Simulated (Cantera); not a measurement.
Feed: 1 mol c-C4F8, 0.18 mol H2, held at 2575 K and 0.100 bar.

Cantera equilibrium calculation (NASA polynomials, part measured and part estimated; ideal gas, pure solids and liquids). Candidate condensed phases: C, C6H6, C7H8, C8H18; 95 gas species. The feed counts by its element totals alone. The tables' values for C2F4 are old estimates; treat these amounts as uncertain. Gases not in the tables: C2F6 and larger saturated fluorocarbons. Kinetics and transport are ignored.

Base state: CF2 0.489, F 0.267, CF4 0.125, HF 0.0858, CF3 0.0219, CF 0.0109, C2F2 6.73e-5, C2F4 3.05e-5 (mole fractions); condensed: C(graphite).

Q: What changes in the equilibrium state with this change: c-C4F8 replaced by CH3F?

A: 
```csv
species,before,after
H2,7.88e-9,0.476
HF,0.0858,0.441
H,9.72e-6,0.0756
CF2,0.489,2.14e-7
CF4,0.125,<1e-9
CF3,0.0219,<1e-9
CF,0.0109,7.22e-6
F,0.267,0.000177
C2H2 (acetylene),<1e-9,0.00700
C2F2,6.73e-5,<1e-9
"C(graphite), mol",1.29,0.967
```

Q: What changes in the equilibrium state with this change: temperature from 2575 K to 2798 K?

A: 
| species | before | after |
|---|---|---|
| F | 0.267 | 0.478 |
| CF2 | 0.489 | 0.401 |
| HF | 0.0858 | 0.0653 |
| CF4 | 0.125 | 0.0113 |
| CF | 0.0109 | 0.0352 |
| CF3 | 0.0219 | 0.00825 |
| C2 | 1.44e-6 | 3.01e-5 |
| C3 | 1.54e-5 | 0.000308 |
| C | 4.53e-6 | 6.45e-5 |
| C2F4 | 3.05e-5 | 7.71e-6 |
| H | 9.72e-6 | 3.77e-5 |
| C(graphite), mol | 1.29 | 1.48 |
